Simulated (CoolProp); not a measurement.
A simple Rankine cycle with R1234ze(Z): condensing at 327.15 K, boiler at 2.79 MPa, turbine inlet 412.2 K, turbine efficiency 0.75, pump efficiency 0.7, no recuperator. Each further row changes one setting.

Computed with CoolProp (reference Helmholtz-energy equation of state, Akasaka 2019).

```tsv
case	thermal efficiency (%)	net work (kJ/kg)	heat in (kJ/kg)	turbine exit temperature (K)	volume ratio over the turbine
as stated	10.8	24.0	221	337.5	?
turbine inlet 432.2 K	11.3	28.9	256	?	7.55
condensing temperature 319.15 K	11.9	27.5	232	331.3	?
boiler pressure 1.95 MPa	9.7	23.9	247	363.0	?
turbine efficiency 0.65	9.2	20.4	221	341.1	8.87
```

Some entries are withheld; supply them.


- as stated, volume ratio over the turbine: 8.73
- turbine inlet 432.2 K, turbine exit temperature (K): 367.3
- condensing temperature 319.15 K, volume ratio over the turbine: 11.0
- boiler pressure 1.95 MPa, volume ratio over the turbine: 4.94
